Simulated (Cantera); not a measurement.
An isothermal, constant-pressure homogeneous reactor starts with CH2O : O2 : N2 : H2O = 0.014 : 0.023 : 1 : 0.096 (molar parts), at 1300 K and 320000 Pa.

Model: GRI-Mech 3.0 (53 species, 325 reactions), integrated in Cantera.

One state of this run: x CH2O = <1e-12; x O2 = 0.00794; x HO2 = 4.23e-9; x H2O2 = 8.49e-10; x CH3 = <1e-12; x NO = 1.32e-7. x: mole fraction; the columns are a selection and need not sum to one.

Problem. Which value of t (s) does it belong to?
A. 0.000763
B. 4.45
C. 4.24e-5
D. 0.00324

Solution. B, 4.45
